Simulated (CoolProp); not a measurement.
The fluid at 293.15 K and 0.245 MPa flows at 3.2 m/s in a round tube of 25 mm bore and 15 µm roughness, fully developed (64/Re and Nu = 3.66 if laminar; Colebrook and Gnielinski if turbulent). The same conditions are run with several fluids, on thermodynamics alone (safety and materials aside).

The numbers come from the reference Helmholtz-energy equation of state of each fluid (R152A: Outcalt 1996; R125: Lemmon 2005; R143a: Lemmon and Jacobsen 2000; R1234ze(E): Thol 2016; CF4 (R14): Platzer 1990) in CoolProp. The equations of Platzer and Polt are older, rougher fits.

### Question
Rank R152A, R125, R143a, R1234ze(E), CF4 (R14) by Reynolds number, highest first.

### Answer
R1234ze(E) (80500), R125 (78800), R143a (64500), R152A (51400), CF4 (R14) (41900)

```
fluid       Darcy friction factor  pressure drop (Pa/m)  heat-transfer coefficient (W/(m² K))  mass flow (kg/h)
----------  ---------------------  --------------------  ------------------------------------  ----------------
R152A                      0.0228                  32.8                                  73.2              39.8
R125                       0.0214                  55.0                                  96.5              71.1
R143a                      0.0220                  39.8                                  84.6              50.0
R1234ze(E)                 0.0213                  53.4                                   101              69.2
CF4 (R14)                  0.0236                  43.1                                  64.5              50.5
```

Transport values come from each fluid's own correlations; those of R152A, R143a, R1234ze(E), CF4 (R14) are estimates that may be off by 10 % or more.
